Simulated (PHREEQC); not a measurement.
PHREEQC input (ion-association model, wateq4f.dat):

```
SOLUTION 1
  temp 20
  units mmol/kgw
  pH 7 charge
  F 28
  Si 2
  N(-3) 4
END
```

Output (species under 1e-12 mol/kgw left out):

```
Initial solution 1.

-----------------------------Solution composition------------------------------

	Elements           Molality       Moles

	F                 2.800e-02   2.800e-02
	N(-3)             4.000e-03   4.000e-03
	Si                2.000e-03   2.000e-03

----------------------------Description of solution----------------------------

                                       pH  =   2.522      Charge balance
                                       pe  =   4.000
                        Activity of water  =   1.000
                 Ionic strength (mol/kgw)  =   9.284e-03
                       Mass of water (kg)  =   1.000e+00
                 Total alkalinity (eq/kg)  =  -2.400e-02
                       Temperature (°C)  =  20.00
                  Electrical balance (eq)  =  -4.788e-16
 Percent error, 100*(Cat-|An|)/(Cat+|An|)  =  -0.00
                               Iterations  =   9
                                  Total H  = 1.110444e+02
                                  Total O  = 5.550622e+01

----------------------------Distribution of species----------------------------

                                               Log       Log       Log    mole V
   Species          Molality    Activity  Molality  Activity     Gamma  cm³/mol

   H+              3.284e-03   3.009e-03    -2.484    -2.522    -0.038      0.00
   OH-             2.495e-12   2.255e-12   -11.603   -11.647    -0.044     (0)
   H2O             5.551e+01   9.996e-01     1.744    -0.000     0.000     18.05
F             2.800e-02
   HF              1.172e-02   1.175e-02    -1.931    -1.930     0.001     (0)
   F-              3.148e-03   2.845e-03    -2.502    -2.546    -0.044     (0)
   SiF6-2          2.000e-03   1.357e-03    -2.699    -2.867    -0.168     (0)
   H2F2            4.288e-04   4.298e-04    -3.368    -3.367     0.001     (0)
   HF2-            1.361e-04   1.230e-04    -3.866    -3.910    -0.044     (0)
N(-3)         4.000e-03
   NH4+            4.000e-03   3.623e-03    -2.398    -2.441    -0.043     (0)
   NH3             4.789e-10   4.789e-10    -9.320    -9.320     0.000     (0)
Si            2.000e-03
   SiF6-2          2.000e-03   1.357e-03    -2.699    -2.867    -0.168     (0)
   H4SiO4          1.285e-08   1.288e-08    -7.891    -7.890     0.001     (0)

------------------------------Saturation indices-------------------------------

  Phase               SI** log IAP   log K(293 K,   1 atm)

  Chalcedony       -4.28     -7.89   -3.61  SiO2
  Cristobalite     -4.23     -7.89   -3.66  SiO2
  H2(g)           -13.04    -16.17   -3.13  H2
  H2O(g)           -1.64     -0.00    1.64  H2O
  NH3(g)          -11.19     -9.32    1.87  NH3
  O2(g)           -58.82    -61.68   -2.85  O2
  Quartz           -3.83     -7.89   -4.06  SiO2
  Silicagel        -4.82     -7.89   -3.07  SiO2
  SiO2(a)          -5.14     -7.89   -2.75  SiO2

**For a gas, SI = log10(fugacity). Fugacity = pressure * phi / 1 atm.
  For ideal gases, phi = 1.
```

This is a speciation only: nothing precipitates in the calculation. SiF6-2 is the database's only silicon fluoride. Rows of some solids may be left out of the saturation table. The pe isn't typed and stays at its default of 4, so the indices of metals, sulfur and redox gases mean little.
